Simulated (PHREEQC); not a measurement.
Part of a PHREEQC output (ion-association model, phreeqc.dat) (species under 1e-09 mol/kgw left out):

```
Initial solution 1.

-----------------------------Solution composition------------------------------

	Elements           Molality       Moles

	Br                5.500e-02   5.500e-02
	Cl                4.800e-04   4.800e-04
	Li                6.900e-05   6.900e-05
	N(5)              6.900e-05   6.900e-05
	Pb                2.400e-04   2.400e-04

----------------------------Description of solution----------------------------

                                       pH  =   1.330      Charge balance
                                       pe  =   4.000
    Specific Conductance (µS/cm,  25°C)  = 20273
                        Density (g/cm³)  =   1.00019
                               Volume (L)  =   1.00433
                        Activity of water  =   0.998
                 Ionic strength (mol/kgw)  =   5.550e-02
                       Mass of water (kg)  =   1.000e+00
                 Total alkalinity (eq/kg)  =  -5.500e-02
                       Temperature (°C)  =  25.00
                  Electrical balance (eq)  =   8.408e-17
 Percent error, 100*(Cat-|An|)/(Cat+|An|)  =   0.00
                               Iterations  =   8
                                  Total H  = 1.110674e+02
                                  Total O  = 5.550642e+01

----------------------------Distribution of species----------------------------

                                               Log       Log       Log    mole V
   Species          Molality    Activity  Molality  Activity     Gamma  cm³/mol

   H+              5.500e-02   4.672e-02    -1.260    -1.330    -0.071      0.00
   H2O             5.551e+01   9.981e-01     1.744    -0.001     0.000     18.07
Br            5.500e-02
   Br-             5.486e-02   4.382e-02    -1.261    -1.358    -0.098     24.75
   PbBr+           1.381e-04   1.126e-04    -3.860    -3.949    -0.089     (0)
   PbBr2           2.278e-06   2.307e-06    -5.642    -5.637     0.006     (0)
Cl            4.800e-04
   Cl-             4.792e-04   3.869e-04    -3.320    -3.412    -0.093     18.26
   PbCl+           8.242e-07   6.719e-07    -6.084    -6.173    -0.089      8.07
Li            6.900e-05
   Li+             6.900e-05   5.712e-05    -4.161    -4.243    -0.082     -1.22
N(5)          6.900e-05
   NO3-            6.896e-05   5.509e-05    -4.161    -4.259    -0.098     29.69
   PbNO3+          4.360e-08   3.554e-08    -7.361    -7.449    -0.089     (0)
Pb            2.400e-04
   PbBr+           1.381e-04   1.126e-04    -3.860    -3.949    -0.089     (0)
   Pb+2            9.878e-05   4.362e-05    -4.005    -4.360    -0.355    -15.00
   PbBr2           2.278e-06   2.307e-06    -5.642    -5.637     0.006     (0)
   PbCl+           8.242e-07   6.719e-07    -6.084    -6.173    -0.089      8.07
   PbNO3+          4.360e-08   3.554e-08    -7.361    -7.449    -0.089     (0)

------------------------------Saturation indices-------------------------------

  Phase               SI** log IAP   log K(298 K,   1 atm)

  H2(g)           -10.71    -13.81   -3.10  H2
  H2O(g)           -1.50     -0.00    1.50  H2O
  O2(g)           -61.87    -64.76   -2.89  O2
  Pb(OH)2          -9.85     -1.70    8.15  Pb(OH)2

**For a gas, SI = log10(fugacity). Fugacity = pressure * phi / 1 atm.
  For ideal gases, phi = 1.
```

**Question.** What share of the Pb does its main species hold, and what mean charge does dissolved Pb carry?

**Answer.** PbBr+ holds 58 % of the Pb; over all its species the charge per Pb is 1.40.

No solid was allowed to form. Rows of some solids may be left out of the saturation table. The pe isn't typed and stays at its default of 4, so the indices of metals, sulfur and redox gases mean little.
